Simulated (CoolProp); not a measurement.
The fluid at 496.66 K and 5.72 MPa is throttled through a valve to 0.684 MPa with no heat exchange. The same conditions are run with several fluids, on thermodynamics alone (safety and materials aside).

Values from CoolProp's reference Helmholtz-energy equation of state of each fluid (1-butene: Lemmon 2005; R114: Platzer 1990; n-pentane: Thol 2019; R123: Younglove 1994; sulfur hexafluoride: Guder 2009). The equations of Platzer and Polt are older, rougher fits.

Question: Rank 1-butene, R114, n-pentane, R123, sulfur hexafluoride by temperature change (K), highest first.

Answer: sulfur hexafluoride (-12.8), 1-butene (-36.3), R114 (-39.9), R123 (-72.0), n-pentane (-75.4)

```json
[
 {"fluid": "1-butene", "final density (kg/m³)": "10.5"},
 {"fluid": "R114", "final density (kg/m³)": "32.5"},
 {"fluid": "n-pentane", "final density (kg/m³)": "15.8"},
 {"fluid": "R123", "final density (kg/m³)": "32.5"},
 {"fluid": "sulfur hexafluoride", "final density (kg/m³)": "25.2"}
]
```
